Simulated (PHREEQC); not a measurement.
Part of a PHREEQC output (ion-association model, phreeqc.dat) (species under 1e-09 mol/kgw left out):

```
Initial solution 1.

-----------------------------Solution composition------------------------------

	Elements           Molality       Moles

	C(4)              4.423e-02   4.423e-02  Equilibrium with CO2(g)
	Cu(2)             1.200e-02   1.200e-02
	S(6)              6.700e-02   6.700e-02

----------------------------Description of solution----------------------------

                                       pH  =   1.254      Charge balance
                                       pe  =   4.000
    Specific Conductance (µS/cm,  15°C)  = 18973
                        Density (g/cm³)  =   1.00502
                               Volume (L)  =   1.00421
                        Activity of water  =   0.997
                 Ionic strength (mol/kgw)  =   1.115e-01
                       Mass of water (kg)  =   1.000e+00
                 Total alkalinity (eq/kg)  =  -1.100e-01
                       Total CO2 (mol/kg)  =   4.423e-02
                       Temperature (°C)  =  15.00
                  Electrical balance (eq)  =  -1.304e-13
 Percent error, 100*(Cat-|An|)/(Cat+|An|)  =  -0.00
                               Iterations  =  11
                                  Total H  = 1.111224e+02
                                  Total O  = 5.586267e+01

----------------------------Distribution of species----------------------------

                                               Log       Log       Log    mole V
   Species          Molality    Activity  Molality  Activity     Gamma  cm³/mol

   H+              6.774e-02   5.576e-02    -1.169    -1.254    -0.085      0.00
   H2O             5.551e+01   9.968e-01     1.744    -0.001     0.000     18.03
C(4)          4.423e-02
   CO2             4.417e-02   4.532e-02    -1.355    -1.344     0.011     33.93
   (CO2)2          2.590e-05   2.658e-05    -4.587    -4.576     0.011     67.86
   CuHCO3+         6.079e-07   4.732e-07    -6.216    -6.325    -0.109     (0)
   HCO3-           3.938e-07   3.089e-07    -6.405    -6.510    -0.105     24.32
Cu(2)         1.200e-02
   Cu+2            7.765e-03   3.056e-03    -2.110    -2.515    -0.405    -25.93
   CuSO4           4.234e-03   4.345e-03    -2.373    -2.362     0.011     11.64
   CuHCO3+         6.079e-07   4.732e-07    -6.216    -6.325    -0.109     (0)
S(6)          6.700e-02
   HSO4-           4.226e-02   3.290e-02    -1.374    -1.483    -0.109     39.71
   SO4-2           2.050e-02   7.478e-03    -1.688    -2.126    -0.438     13.93
   CuSO4           4.234e-03   4.345e-03    -2.373    -2.362     0.011     11.64

------------------------------Saturation indices-------------------------------

  Phase               SI** log IAP   log K(288 K,   1 atm)

  CO2(g)           -0.00     -1.34   -1.34  CO2	 Pressure   1.0 atm, phi 0.994
  H2(g)           -10.54    -13.61   -3.07  H2
  H2O(g)           -1.77     -0.00    1.77  H2O
  O2(g)           -65.68    -68.50   -2.81  O2

**For a gas, SI = log10(fugacity). Fugacity = pressure * phi / 1 atm.
  For ideal gases, phi = 1.
```

What share of the Cu does its main species hold, and what mean charge does dissolved Cu carry?

Cu+2 holds 65 % of the Cu; over all its species the charge per Cu is 1.29.

This is a speciation only: nothing precipitates in the calculation. Species that the database lacks are ignored. Rows of some solids may be left out of the saturation table. The pe isn't typed and stays at its default of 4, so the indices of metals, sulfur and redox gases mean little. Solids whose constants lack an enthalpy keep their 25 °C log K in the table.
